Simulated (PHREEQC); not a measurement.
Part of a PHREEQC output (ion-association model, phreeqc.dat) (species under 1e-09 mol/kgw left out):

```
Initial solution 1.

-----------------------------Solution composition------------------------------

	Elements           Molality       Moles

	F                 5.740e-02   5.740e-02
	N(-3)             2.700e-02   2.700e-02
	P                 1.200e-03   1.200e-03
	Si                1.700e-04   1.700e-04

----------------------------Description of solution----------------------------

                                       pH  =   3.048      Charge balance
                                       pe  =   4.000
    Specific Conductance (µS/cm,  25°C)  = 3332
                        Density (g/cm³)  =   0.99787
                               Volume (L)  =   1.00387
                        Activity of water  =   0.999
                 Ionic strength (mol/kgw)  =   2.819e-02
                       Mass of water (kg)  =   1.000e+00
                 Total alkalinity (eq/kg)  =  -3.160e-02
                       Temperature (°C)  =  25.00
                  Electrical balance (eq)  =  -1.529e-17
 Percent error, 100*(Cat-|An|)/(Cat+|An|)  =  -0.00
                               Iterations  =  12
                                  Total H  = 1.111538e+02
                                  Total O  = 5.551102e+01

----------------------------Distribution of species----------------------------

                                               Log       Log       Log    mole V
   Species          Molality    Activity  Molality  Activity     Gamma  cm³/mol

   H+              1.022e-03   8.961e-04    -2.990    -3.048    -0.057      0.00
   H2O             5.551e+01   9.986e-01     1.744    -0.001     0.000     18.07
F             5.740e-02
   HF              2.726e-02   2.743e-02    -1.565    -1.562     0.003     12.50
   F-              2.408e-02   2.042e-02    -1.618    -1.690    -0.072     -1.19
   HF2-            2.519e-03   2.149e-03    -2.599    -2.668    -0.069     22.19
   SiF6-2          1.700e-04   9.161e-05    -3.770    -4.038    -0.268     43.09
N(-3)         2.700e-02
   NH4+            2.700e-02   2.270e-02    -1.569    -1.644    -0.075     18.07
   NH3             1.435e-08   1.444e-08    -7.843    -7.840     0.003     24.42
P             1.200e-03
   H2PO4-          1.078e-03   9.264e-04    -2.967    -3.033    -0.066     33.37
   H3PO4           1.214e-04   1.222e-04    -3.916    -3.913     0.003     47.41
   HPO4-2          1.191e-07   6.419e-08    -6.924    -7.193    -0.268      7.22
Si            1.700e-04
   SiF6-2          1.700e-04   9.161e-05    -3.770    -4.038    -0.268     43.09

------------------------------Saturation indices-------------------------------

  Phase               SI** log IAP   log K(298 K,   1 atm)

  Chalcedony       -8.34    -11.89   -3.55  SiO2
  H2(g)           -14.14    -17.25   -3.10  H2
  H2O(g)           -1.50     -0.00    1.50  H2O
  NH3(g)           -9.64     -7.84    1.80  NH3
  O2(g)           -55.00    -57.89   -2.89  O2
  Quartz           -7.91    -11.89   -3.98  SiO2
  SiO2(a)          -9.18    -11.89   -2.71  SiO2

**For a gas, SI = log10(fugacity). Fugacity = pressure * phi / 1 atm.
  For ideal gases, phi = 1.
```

**Question.** What share of the F does its main species hold, and what mean charge does dissolved F carry?

**Answer.** HF holds 47 % of the F; over all its species the charge per F is -0.47.

This is a speciation only: nothing precipitates in the calculation. Species that the database lacks are ignored. SiF6-2 is the database's only silicon fluoride. Rows of some solids may be left out of the saturation table. The pe isn't typed and stays at its default of 4, so the indices of metals, sulfur and redox gases mean little. The printed conductance leaves out ions that have no diffusion coefficient in the database.
